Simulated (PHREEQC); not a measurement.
Acid mine or pickling water: an equilibrium model

A made-up water analysis in mg/kgw, 65 °C, pH 2.21: Na 1790; K 817; Ca 456; Mg 138; Cl 386; S(6) as SO4 6250; Ba 2.75; Mn(2) 0.934.

Cl is adjusted to close the charge balance.
Valence states are taken as typed.

Equilibrium calculation in PHREEQC: Pitzer model, pitzer.dat.

**Question.** Give the saturation index SI = log(IAP/K) of Halite (NaCl), Epsomite (MgSO4:7H2O), Glauberite (Na2Ca(SO4)2), Hexahydrite (MgSO4:6H2O), Arcanite (K2SO4), Barite (BaSO4), Syngenite (K2Ca(SO4)2:H2O), before anything precipitates. Which could form?

**Answer.** Halite -4.49; Epsomite -3.41; Glauberite -3.47; Hexahydrite -3.35; Arcanite -4.20; Barite +2.07; Syngenite -3.44. Supersaturated: Barite. (pH 2.21.)

Constants without temperature data keep their 25 °C values here.
